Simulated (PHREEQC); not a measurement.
Solution (25 °C): 0.39 mol NiSO4 and 0.026 mol Na2SO4 per kg of water. Closed to the air; pH follows from the charge balance.

All values are PHREEQC results (ion-association model, wateq4f.dat), not measurements.

Question: Give the saturation index SI = log(IAP/K) of Morenosite (NiSO4:7H2O), Ni4(OH)6SO4 (Ni4(OH)6SO4), before anything precipitates. Which could form?

Answer: Morenosite -0.52; Ni4(OH)6SO4 -3.35. All of them are undersaturated. (pH 5.92.)

A positive SI says that a solid can form, not how fast.
